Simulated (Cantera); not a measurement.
Source: NASA polynomial tables (part measured, part estimated), evaluated in Cantera. Values are per mole of reaction as written; species without (g) are pure solids or liquids, kept so even where they would boil at 1 bar. FeO: taken at fixed stoichiometry.

Q: Between 1025 and 1775 K, where is each reaction favourable under standard conditions?
- Fe3O4 → Fe2O3 + FeO

A: 
- Fe3O4 → Fe2O3 + FeO: ΔG° is 24 kJ at 1025 K and 27 kJ at 1775 K; it stays positive (K < 1). ΔH° is 44 kJ and ΔS° 9 J/K at 1775 K.
